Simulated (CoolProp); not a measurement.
A single-stage vapour-compression cycle with the fluid: evaporating at 247.15 K (dew point), condensing at 314.15 K (bubble point), superheat 0 K, subcooling 5 K, compressor efficiency 0.6, no pressure losses. The same conditions are run with several fluids, on thermodynamics alone (safety and materials aside).

The numbers come from the reference Helmholtz-energy equation of state of each fluid (1-butene: Lemmon 2005; R22: Kamei 1995; n-butane: Bücker 2006; R410A: Lemmon 2003; R407C: Lemmon 2003; carbonyl sulfide: Lemmon 2006) in CoolProp. Blends and air are pseudo-pure fits.

| fluid | cooling COP | pressure ratio | discharge temperature (K) | refrigerating effect (kJ/kg) | volumetric capacity (kJ/m³) |
|---|---|---|---|---|---|
| 1-butene | ? | 10.7 | 355.6 | 272 | 334 |
| R22 | 1.67 | 8.12 | 392.0 | 150 | 1290 |
| n-butane | ? | 11.4 | 343.9 | ? | 259 |
| R410A | 1.55 | 7.85 | 380.8 | 153 | ? |
| R407C | 1.43 | 10.8 | ? | 142 | ? |
| carbonyl sulfide | 1.70 | 6.79 | 429.1 | 211 | 1800 |

Fill in the missing entries.


- 1-butene, cooling COP: 1.74
- n-butane, cooling COP: 1.71
- n-butane, refrigerating effect (kJ/kg): 262
- R410A, volumetric capacity (kJ/m³): 1880
- R407C, discharge temperature (K): 378.5
- R407C, volumetric capacity (kJ/m³): 1050
